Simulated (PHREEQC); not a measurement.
Dissolve 0.076 mol H3AsO3, 0.00034 mol H3PO4 and 0.23 mol ZnSO4 per kg of water at 25 °C. It is in equilibrium with CO2 at log p = -2 (atm). Otherwise closed; pH follows from the charge balance.

Computed with PHREEQC (ion-association model, wateq4f.dat).

This is a speciation only: nothing precipitates in the calculation.

Question: What pH, activity of water, ionic strength does the model give?

Answer: pH 4.00; activity of water 0.994; ionic strength 0.421 mol/kgw.

Question: In which forms is S present?

Answer: ZnSO4 37 %, Zn(SO4)2-2 34 %, SO4-2 29 % of the S.

Species that the database lacks are ignored. H3PO4, which wateq4f.dat lacks, is added to it with the constant of phreeqc.dat. The database has no phosphate complexes of Zn.
